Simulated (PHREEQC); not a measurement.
H3PO4 is added in steps, without added water, to 1 kg of water holding 0.015 mol/kgw HF, 0.018 mol/kgw NaF, 0.00036 mol/kgw H4SiO4 and 0.00014 mol/kgw HCl, at 25 °C. O2 is buffered at 0.21 atm. No CO2 enters from the air. The run lets SiO2(a), Halite precipitate or redissolve, and no other solid.

Base run: PHREEQC, ion-association model, wateq4f.dat. Each further column changes one thing. The table gives pH.

```
H3PO4 added (mol)  base  NaF from 0.018 to 0.18 mol/kgw  0.019 mol/kgw H3PO4 added  H4SiO4 left out  no solid may form
-----------------  ----  ------------------------------  -------------------------  ---------------  -----------------
0                  3.27                            4.33                       2.55             3.25               3.27
0.00775            2.92                             ___                       2.37             2.92               2.92
0.01162            2.78                            4.02                       2.30             2.78               2.78
0.01937            2.54                            3.88                       2.19             2.55               2.54
0.02325            2.44                            3.81                       2.15             2.45               2.44
0.031              2.30                            3.70                       2.07             2.31               2.30
0.03875            2.19                             ___                       2.01             2.20               2.19
0.04263            2.14                             ___                       1.98             2.15               2.14
0.05038            2.07                            3.47                       1.94             2.08               2.07
0.05425            2.04                             ___                       1.92             2.05               2.04
0.062              1.98                            3.36                        ___             1.99               1.98
```

Task: Fill in the missing entries.

Result: 
- 0.00775, NaF from 0.018 to 0.18 mol/kgw: 4.11
- 0.03875, NaF from 0.018 to 0.18 mol/kgw: 3.60
- 0.04263, NaF from 0.018 to 0.18 mol/kgw: 3.56
- 0.05425, NaF from 0.018 to 0.18 mol/kgw: 3.43
- 0.062, 0.019 mol/kgw H3PO4 added: 1.88

wateq4f.dat counts part of the HF as a dimer, H2F2, which phreeqc.dat doesn't know; its constant is uncertain. H3PO4, which wateq4f.dat lacks, is added to it with the constant of phreeqc.dat. SiF6-2 is the database's only silicon fluoride. Solids allowed in the column 'H4SiO4 left out': Halite.
